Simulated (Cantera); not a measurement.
A perfectly stirred reactor is fed with 9.26 % C₂H₆, 19.1 % O₂, 71.7 % N₂, equivalence ratio 1.7, at 52000 Pa; it is adiabatic with a 523 K inlet, and is followed from long to short residence time, starting on the burning branch (τ in s: 0.1, 0.035, 0.012, 0.0039, 0.0013, 0.00044, 0.00015, 5e-05, 1.7e-05).

Detailed kinetics in Cantera: GRI-Mech 3.0 (53 species, 325 reactions).

One state of this run: T (K) = 1971; x C₂H₆ = 6.60e-6; x O₂ = 0.000330; x CH₄ = 0.000671; x CH₂CO = 6.68e-6; x N₂O = 4.31e-8. x: mole fraction; the columns are a selection and need not sum to one.

Which value of τ (s) does it belong to?
(A) 1.7e-5
(B) 0.035
(C) 0.0013
(D) 0.0039

B, 0.035
